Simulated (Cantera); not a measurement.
Cantera with NASA thermochemical tables; ideal gases at 1 bar, condensed phases pure. Values are per mole of reaction as written; species without (g) are pure solids or liquids, kept so even where they would boil at 1 bar.

NO₂(g) + 3 AlN ⇌ 2 N₂O(g) + 3 Al

| T (K) | ΔH° (kJ) | ΔS° (J/K) | ΔG° (kJ) | log10 K | condensed phases |
|---|---|---|---|---|---|
| 300 | 1083.0 | 224.4 | 1015.7 | -176.84 | AlN(s), Al(s) |
| 2398 | (withheld) | (withheld) | (withheld) | (withheld) | AlN(s), Al(l) |
| 2473 | 1129.5 | 275.4 | 448.3 | -9.47 | AlN(s), Al(l) |
| 2548 | 1129.9 | 275.6 | 427.6 | -8.77 | AlN(s), Al(l) |
| 2623 | 1130.3 | 275.8 | 407.0 | -8.10 | AlN(s), Al(l) |
| 2698 | (withheld) | (withheld) | (withheld) | (withheld) | AlN(s), Al(l) |

**Question.** Some entries are withheld; supply them.

**Answer.** 
- 2398, ΔH° (kJ): 1129.0
- 2398, ΔS° (J/K): 275.3
- 2398, ΔG° (kJ): 469.0
- 2398, log10 K: -10.21
- 2698, ΔH° (kJ): 1130.7
- 2698, ΔS° (J/K): 275.9
- 2698, ΔG° (kJ): 386.3
- 2698, log10 K: -7.48
